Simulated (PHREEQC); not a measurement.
PHREEQC input (Pitzer model, pitzer.dat):

```
SOLUTION 1
  temp 25
  units mol/kgw
  pH 7 charge
  Cl 0.84
  K 0.84
  B 0.01276
  Na 0.00638
  Si 9.5e-05
  C(4) 1 CO2(g) -3.4
END
```

Output (species under 1e-10 mol/kgw left out):

```
Initial solution 1.

-----------------------------Solution composition------------------------------

	Elements           Molality       Moles

	B                 1.276e-02   1.276e-02
	C(4)              3.151e-03   3.151e-03  Equilibrium with CO2(g)
	Cl                8.400e-01   8.400e-01
	K                 8.400e-01   8.400e-01
	Na                6.380e-03   6.380e-03
	Si                9.500e-05   9.500e-05

----------------------------Description of solution----------------------------

                                       pH  =   8.492      Charge balance
                                       pe  =   4.000
    Specific Conductance (µS/cm,  25°C)  = 82459
                        Density (g/cm³)  =   1.03536
                               Volume (L)  =   1.02748
                        Activity of water  =   0.973
                 Ionic strength (mol/kgw)  =   8.466e-01
                       Mass of water (kg)  =   1.000e+00
                 Total alkalinity (eq/kg)  =   6.380e-03
                       Total CO2 (mol/kg)  =   3.151e-03
                       Temperature (°C)  =  25.00
                  Electrical balance (eq)  =   2.522e-11
 Percent error, 100*(Cat-|An|)/(Cat+|An|)  =   0.00
                               Iterations  =  17
                         Gamma iterations  =   4
                      Osmotic coefficient  =   0.89809
                         Density of water  =   0.99704
                                  Total H  = 1.110570e+02
                                  Total O  = 5.555731e+01

----------------------------Distribution of species----------------------------

                                                    MacInnes  MacInnes
                                MacInnes       Log       Log       Log    mole V
   Species          Molality    Activity  Molality  Activity     Gamma  cm³/mol

   OH-             4.466e-06   3.054e-06    -5.350    -5.515    -0.165     -2.35
   H+              4.038e-09   3.224e-09    -8.394    -8.492    -0.098      0.00
   H2O             5.551e+01   9.728e-01     1.744    -0.012     0.000     18.07
B             1.276e-02
   B(OH)3          9.699e-03   8.922e-03    -2.013    -2.050    -0.036     39.23
   B(OH)4-         3.015e-03   1.553e-03    -2.521    -2.809    -0.288     (0)
   B3O3(OH)4-      1.411e-05   6.900e-06    -4.851    -5.161    -0.311     (0)
   B4O5(OH)4-2     9.124e-07   4.862e-08    -6.040    -7.313    -1.273     (0)
C(4)          3.151e-03
   HCO3-           2.941e-03   1.862e-03    -2.531    -2.730    -0.199     26.98
   CO3-2           1.978e-04   2.644e-05    -3.704    -4.578    -0.874      0.08
   CO2             1.253e-05   1.355e-05    -4.902    -4.868     0.034     34.43
Cl            8.400e-01
   Cl-             8.400e-01   5.160e-01    -0.076    -0.287    -0.212     18.88
K             8.400e-01
   K+              8.400e-01   5.154e-01    -0.076    -0.288    -0.212      9.76
Na            6.380e-03
   Na+             6.380e-03   4.154e-03    -2.195    -2.382    -0.186     -0.39
Si            9.500e-05
   H4SiO4          8.677e-05   9.031e-05    -4.062    -4.044     0.017     52.08
   H3SiO4-         8.228e-06   4.130e-06    -5.085    -5.384    -0.299     28.81
   H2SiO4-2        1.778e-09   8.713e-11    -8.750   -10.060    -1.310     (0)

------------------------------Saturation indices-------------------------------

  Phase               SI** log IAP   log K(298 K,   1 atm)

  Borax            -8.50      3.96   12.46  Na2(B4O5(OH)4):8H2O
  Boric_acid,s     -2.02     -2.05   -0.03  B(OH)3
  Chalcedony       -0.47     -4.02   -3.55  SiO2
  CO2(g)           -3.40     -4.87   -1.47  CO2	 Pressure   0.0 atm, phi 1.000
  H2O(g)           -1.51     -0.01    1.50  H2O
  Halite           -4.25     -2.67    1.58  NaCl
  K2B4O7:4H2O      -5.68      8.22   13.91  K2B4O7:4H2O
  Kalicinite       -3.42    -13.36   -9.94  KHCO3
  KB5O8:4H2O       -6.68     -2.01    4.67  KB5O8:4H2O
  NaB5O8:5H2O     -10.01     -4.11    5.89  NaB5O8:5H2O
  NaBO2:4H2O       -5.54      4.02    9.57  NaBO2:4H2O
  Nahcolite        -4.71    -15.45  -10.74  NaHCO3
  Natron           -8.64     -9.46   -0.82  Na2CO3:10H2O
  Quartz           -0.04     -4.02   -3.98  SiO2
  SiO2(a)          -1.36     -4.02   -2.66  SiO2
  Sylvite          -1.48     -0.58    0.90  KCl
  Trona           -13.43    -24.82  -11.38  Na3H(CO3)2:2H2O

**For a gas, SI = log10(fugacity). Fugacity = pressure * phi / 1 atm.
  For ideal gases, phi = 1.
```

Precipitation was switched off in this run. Rows of some solids may be left out of the saturation table. The pe isn't typed and stays at its default of 4, so the indices of metals, sulfur and redox gases mean little.
